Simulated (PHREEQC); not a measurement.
Consider water at 25 °C with 0.0075 mol H2SiF6, 0.00098 mol (NH4)2SiF6, 0.13 mol H3BO3 and 0.016 mol H2SO4 per kg of water. Closed to the air; pH follows from the charge balance.

The numbers come from PHREEQC with the ion-association model, phreeqc.dat.

Task: Give the saturation index SI = log(IAP/K) of Quartz (SiO2), Chalcedony (SiO2), SiO2(a) (SiO2), before anything precipitates. Which could form?

Result: Quartz +1.87; Chalcedony +1.44; SiO2(a) +0.60. Supersaturated: Quartz, Chalcedony, SiO2(a). (pH 1.54.)

SiF6-2 is the database's only silicon fluoride. Real BF4- forms and hydrolyses slowly; the run takes it at equilibrium.
